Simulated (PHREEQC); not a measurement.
Part of a PHREEQC output (ion-association model, wateq4f.dat) (species under 1e-09 mol/kgw left out):

```
Initial solution 1.

-----------------------------Solution composition------------------------------

	Elements           Molality       Moles

	C(4)              2.000e-04   2.000e-04
	Mn(2)             8.000e-05   8.000e-05
	Na                2.000e-04   2.000e-04
	S(6)              2.880e-03   2.880e-03

----------------------------Description of solution----------------------------

                                       pH  =   2.363      Charge balance
                                       pe  =   4.000
                        Activity of water  =   1.000
                 Ionic strength (mol/kgw)  =   7.262e-03
                       Mass of water (kg)  =   1.000e+00
                 Total alkalinity (eq/kg)  =  -5.400e-03
                       Total CO2 (mol/kg)  =   2.000e-04
                       Temperature (°C)  =  25.00
                  Electrical balance (eq)  =  -8.674e-19
 Percent error, 100*(Cat-|An|)/(Cat+|An|)  =  -0.00
                               Iterations  =   9
                                  Total H  = 1.110178e+02
                                  Total O  = 5.551814e+01

----------------------------Distribution of species----------------------------

                                               Log       Log       Log    mole V
   Species          Molality    Activity  Molality  Activity     Gamma  cm³/mol

   H+              4.698e-03   4.337e-03    -2.328    -2.363    -0.035      0.00
   H2O             5.551e+01   9.999e-01     1.744    -0.000     0.000     18.07
C(4)          2.000e-04
   CO2             2.000e-04   2.003e-04    -3.699    -3.698     0.001     (0)
   HCO3-           2.240e-08   2.054e-08    -7.650    -7.687    -0.038     (0)
Mn(2)         8.000e-05
   Mn+2            6.712e-05   4.765e-05    -4.173    -4.322    -0.149     (0)
   MnSO4           1.288e-05   1.290e-05    -4.890    -4.890     0.001     (0)
Na            2.000e-04
   Na+             1.985e-04   1.816e-04    -3.702    -3.741    -0.039     (0)
   NaSO4-          1.512e-06   1.386e-06    -5.821    -5.858    -0.038     (0)
S(6)          2.880e-03
   SO4-2           2.164e-03   1.522e-03    -2.665    -2.818    -0.153     (0)
   HSO4-           7.016e-04   6.419e-04    -3.154    -3.193    -0.039     (0)
   MnSO4           1.288e-05   1.290e-05    -4.890    -4.890     0.001     (0)
   NaSO4-          1.512e-06   1.386e-06    -5.821    -5.858    -0.038     (0)

------------------------------Saturation indices-------------------------------

  Phase               SI** log IAP   log K(298 K,   1 atm)

  Birnessite      -30.47     13.13   43.60  MnO2
  CO2(g)           -2.23     -3.70   -1.47  CO2
  H2(g)           -12.73    -15.88   -3.15  H2
  H2O(g)           -1.51     -0.00    1.51  H2O
  Hausmannite     -47.09     13.94   61.03  Mn3O4
  Manganite       -18.57      6.77   25.34  MnOOH
  Mirabilite       -9.19    -10.30   -1.11  Na2SO4:10H2O
  MnSO4            -9.81     -7.14    2.67  MnSO4
  Nahcolite       -10.88    -11.43   -0.55  NaHCO3
  Natron          -21.82    -23.14   -1.31  Na2CO3:10H2O
  Nsutite         -29.44     13.13   42.56  MnO2
  O2(g)           -57.74    -60.63   -2.89  O2
  Pyrochroite     -14.80      0.40   15.20  Mn(OH)2
  Pyrolusite      -28.25     13.13   41.38  MnO2
  Rhodochrosite    -8.85    -19.98  -11.13  MnCO3
  Rhodochrosite(d)  -9.59    -19.98  -10.39  MnCO3
  Thenardite      -10.12    -10.30   -0.18  Na2SO4
  Thermonatrite   -23.26    -23.14    0.12  Na2CO3:H2O
  Trona           -33.77    -34.56   -0.80  NaHCO3:Na2CO3:2H2O

**For a gas, SI = log10(fugacity). Fugacity = pressure * phi / 1 atm.
  For ideal gases, phi = 1.
```

**Question.** What share of the S does its main species hold, and what mean charge does dissolved S carry?

**Answer.** SO4-2 holds 75 % of the S; over all its species the charge per S is -1.75.

This is a speciation only: nothing precipitates in the calculation. Rows of some solids may be left out of the saturation table. The pe isn't typed and stays at its default of 4, so the indices of metals, sulfur and redox gases mean little.
